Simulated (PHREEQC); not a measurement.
Make-up at 60 °C: 0.02 mol NH4HF2, 4.7e-05 mol (NH4)2SiF6 and 0.067 mol H3PO4 per kg of water. It is in equilibrium with CO2 at log p = -3.4 (atm). Otherwise closed; pH follows from the charge balance.

Model: ion-association model, phreeqc.dat, run in PHREEQC.

Precipitation was switched off in this run.

Problem. Predict the pH.

Solution. pH 2.09.

Problem. In which forms is P present?

Solution. H3PO4 59 %, H2PO4- 41 % of the P.

At this temperature some constants are extrapolated from 25 °C, and those without enthalpy data are left unchanged. SiF6-2 is the database's only silicon fluoride.
